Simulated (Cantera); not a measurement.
Input (Python, Cantera):

```python
import numpy as np
import cantera as ct

gas = ct.Solution("gri30.yaml")
gas.TPX = 1698, 100000, {'CH4': 1, 'O2': 1.25, 'N2': 4.7}
reactor = ct.IdealGasReactor(gas, energy="on", clone=False)
net = ct.ReactorNet([reactor])
net.rtol, net.atol = 1e-08, 1e-16
show = ['CH4', 'O2', 'H2O2', 'C2H2', 'CH2O', 'O']
times = np.geomspace(8e-06, 9, 11)

steps = ct.SolutionArray(gas, extra=["t"])
rows = []
print(f"{'t/s':>10s}{'T/K':>9s}{'P/Pa':>11s}" + "".join(f"{s:>11s}" for s in show))
for t in times:
    while net.time < t:
        t_next = net.step()
        steps.append(gas.state, t=t_next)
    rows.append([np.interp(t, steps.t, y) for y in (steps.T, steps.P, *steps(*show).X.T)])
    print(f"{t:10.3e}{rows[-1][0]:9.1f}{rows[-1][1]:11.4g}" + "".join(f"{x:11.3e}" for x in rows[-1][2:]))
rate = np.gradient(steps.T, steps.t)
print("integrator steps:", len(steps.t))
if steps.T.max() > steps.T[0] + 200:
    print(f"time of steepest temperature rise: {steps.t[rate.argmax()]:.4e} s")
gas.TPX = 1698, 100000, {'CH4': 1, 'O2': 1.25, 'N2': 4.7}
gas.equilibrate("UV")
print(f"equilibrium (UV): T = {gas.T:.1f} K  " + "  ".join(f"{s} {gas[s].X[0]:.3e}" for s in show))
```

Output:

```
       t/s      T/K       P/Pa        CH4         O2       H2O2       C2H2       CH2O          O
 8.000e-06   1697.8  9.999e+04  1.438e-01  1.798e-01  1.697e-07  5.190e-12  2.058e-06  1.134e-07
 3.223e-05   1697.4  9.997e+04  1.436e-01  1.798e-01  5.061e-07  2.720e-09  4.721e-05  3.386e-07
 1.298e-04   1707.1  1.006e+05  1.391e-01  1.774e-01  2.215e-06  3.272e-06  1.270e-03  2.940e-06
 5.229e-04   2962.4  1.991e+05  1.273e-12  2.017e-03  1.464e-07  6.637e-15  7.368e-09  3.179e-03
 2.106e-03   2958.6  1.988e+05  1.311e-12  1.934e-03  1.421e-07  6.784e-15  7.413e-09  3.075e-03
 8.485e-03   2958.6  1.988e+05  1.311e-12  1.934e-03  1.421e-07  6.784e-15  7.413e-09  3.075e-03
 3.418e-02   2958.6  1.988e+05  1.311e-12  1.934e-03  1.421e-07  6.784e-15  7.413e-09  3.075e-03
 1.377e-01   2958.6  1.988e+05  1.311e-12  1.934e-03  1.421e-07  6.784e-15  7.413e-09  3.075e-03
 5.546e-01   2958.6  1.988e+05  1.311e-12  1.934e-03  1.421e-07  6.784e-15  7.413e-09  3.075e-03
 2.234e+00   2958.6  1.988e+05  1.311e-12  1.934e-03  1.421e-07  6.784e-15  7.413e-09  3.075e-03
 9.000e+00   2958.6  1.988e+05  1.311e-12  1.934e-03  1.421e-07  6.784e-15  7.413e-09  3.075e-03
integrator steps: 1722
time of steepest temperature rise: 2.2878e-04 s
equilibrium (UV): T = 2958.6 K  CH4 1.549e-12  O2 1.934e-03  H2O2 1.421e-07  C2H2 7.200e-15  CH2O 7.413e-09  O 3.075e-03
```

Model: GRI-Mech 3.0 (53 species, 325 reactions), integrated in Cantera.
